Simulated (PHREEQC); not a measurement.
Consider water at 20 °C and 50 atm with 0.01 mol/kgw CaCl2, 0.005 mol/kgw Na2SO4 and 0.0016 mol/kgw LiCl. Closed to the air; pH follows from the charge balance.

The numbers come from PHREEQC with the Pitzer model, pitzer.dat.

Problem. Give the saturation index SI = log(IAP/K) of Mirabilite (Na2SO4:10H2O), Gypsum (CaSO4:2H2O), Halite (NaCl), before anything precipitates. Which could form?

Solution. Mirabilite -5.47; Gypsum -0.56; Halite -5.41. All of them are undersaturated.

Under pressure, the constants of complexes without a molar volume in the database are unreliable.
